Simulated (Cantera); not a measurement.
Mixture: C2H4 : O2 : N2 = 1 : 2.31 : 8.68 (molar parts), equivalence ratio 1.3, at 10.0 bar, adiabatic and at constant pressure. Ignition delay is the time to a rise of 400 K.

Detailed kinetics in Cantera: GRI-Mech 3.0 (53 species, 325 reactions). GRI-Mech 3.0 was tuned for natural gas; its chemistry of ethylene as a main component is partial and can be far from experiment.

Predict: delay at 1075 K; delay at 1225 K; delay at 1375 K; delay at 1525 K; delay at 1675 K; apparent activation energy between 1600 and 1750 K.


```json
{
 "delay at 1075 K": "18.1 ms",
 "delay at 1225 K": "0.510 ms",
 "delay at 1375 K": "22.7 µs",
 "delay at 1525 K": "4.40 µs",
 "delay at 1675 K": "2.04 µs",
 "apparent activation energy between 1600 and 1750 K": "94 kJ/mol"
}
```
